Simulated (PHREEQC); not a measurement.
PHREEQC input (ion-association model, phreeqc.dat):

```
SOLUTION 1
  temp 20
  units mol/kgw
  pH 7 charge
  Cl 0.144
  Ca 0.072
  S(6) 0.0003
  Na 0.0006
END
```

Output:

```
Initial solution 1.

-----------------------------Solution composition------------------------------

	Elements           Molality       Moles

	Ca                7.200e-02   7.200e-02
	Cl                1.440e-01   1.440e-01
	Na                6.000e-04   6.000e-04
	S(6)              3.000e-04   3.000e-04

----------------------------Description of solution----------------------------

                                       pH  =   6.966      Charge balance
                                       pe  =   4.000
    Specific Conductance (µS/cm,  20°C)  = 12359
                        Density (g/cm³)  =   1.00482
                               Volume (L)  =   1.00319
                        Activity of water  =   0.996
                 Ionic strength (mol/kgw)  =   2.163e-01
                       Mass of water (kg)  =   1.000e+00
                 Total alkalinity (eq/kg)  =  -1.562e-17
                       Temperature (°C)  =  20.00
                  Electrical balance (eq)  =  -9.590e-16
 Percent error, 100*(Cat-|An|)/(Cat+|An|)  =  -0.00
                               Iterations  =   5
                                  Total H  = 1.110124e+02
                                  Total O  = 5.550742e+01

----------------------------Distribution of species----------------------------

                                               Log       Log       Log    mole V
   Species          Molality    Activity  Molality  Activity     Gamma  cm³/mol

   H+              1.359e-07   1.082e-07    -6.867    -6.966    -0.099      0.00
   OH-             8.978e-08   6.306e-08    -7.047    -7.200    -0.153     -3.70
   H2O             5.551e+01   9.963e-01     1.744    -0.002     0.000     18.05
Ca            7.200e-02
   Ca+2            7.185e-02   2.281e-02    -1.144    -1.642    -0.498    -17.29
   CaSO4           1.547e-04   1.626e-04    -3.811    -3.789     0.022      7.30
   CaOH+           4.680e-08   3.487e-08    -7.330    -7.458    -0.128     (0)
   CaHSO4+         1.448e-10   1.079e-10    -9.839    -9.967    -0.128     (0)
Cl            1.440e-01
   Cl-             1.440e-01   1.025e-01    -0.842    -0.989    -0.148     18.29
H(0)          1.658e-25
   H2              8.288e-26   8.711e-26   -25.082   -25.060     0.022     28.61
Na            6.000e-04
   Na+             5.999e-04   4.475e-04    -3.222    -3.349    -0.127     -1.18
   NaSO4-          1.217e-07   9.041e-08    -6.915    -7.044    -0.129     17.79
   NaOH            2.685e-21   2.822e-21   -20.571   -20.549     0.022     (0)
O(0)          0.000e+00
   O2              0.000e+00   0.000e+00   -43.926   -43.904     0.022     29.98
S(6)          3.000e-04
   CaSO4           1.547e-04   1.626e-04    -3.811    -3.789     0.022      7.30
   SO4-2           1.452e-04   4.163e-05    -3.838    -4.381    -0.543     15.36
   NaSO4-          1.217e-07   9.041e-08    -6.915    -7.044    -0.129     17.79
   HSO4-           5.279e-10   3.934e-10    -9.277    -9.405    -0.128     40.28
   CaHSO4+         1.448e-10   1.079e-10    -9.839    -9.967    -0.128     (0)

------------------------------Saturation indices-------------------------------

  Phase               SI** log IAP   log K(293 K,   1 atm)

  Gypsum           -1.44     -6.03   -4.58  CaSO4:2H2O
  H2(g)           -21.97    -25.06   -3.09  H2
  H2O(g)           -1.64     -0.00    1.63  H2O
  Halite           -5.90     -4.34    1.57  NaCl
  O2(g)           -41.05    -43.90   -2.85  O2

**For a gas, SI = log10(fugacity). Fugacity = pressure * phi / 1 atm.
  For ideal gases, phi = 1.
```

Precipitation was switched off in this run. Rows of some solids may be left out of the saturation table. The pe isn't typed and stays at its default of 4, so the indices of metals, sulfur and redox gases mean little.
